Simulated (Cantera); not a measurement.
Predominance diagram of Cr at 827 °C against the partial pressures of O2 and N2 (log10, bar). Cantera with NASA thermochemical tables; ideal gases at 1 bar, condensed phases pure. Candidates: Cr(s), CrN(s), Cr2N(s), Cr2O3(s). Only these pure phases compete in this equilibrium. 

Which phase is stable at these pairs, and which metal-bearing vapour leads over it? (-8.1, -4.6); (-18.8, -1.5); (-2.7, -20); (-5.4, -20); (-29.6, -10.8); (-35, -9.2); (-26.9, -4.6)


```tsv
log p(O2)	log p(N2)	phase	chief vapour	log p (bar)
-8.1	-4.6	Cr2O3(s)	CrO3	-15.8
-18.8	-1.5	Cr2O3(s)	Cr	-17.1
-2.7	-20	Cr2O3(s)	CrO3	-11.7
-5.4	-20	Cr2O3(s)	CrO3	-13.8
-29.6	-10.8	Cr(s)	Cr	-11.2
-35	-9.2	Cr(s)	Cr	-11.2
-26.9	-4.6	Cr(s)	Cr	-11.2
```
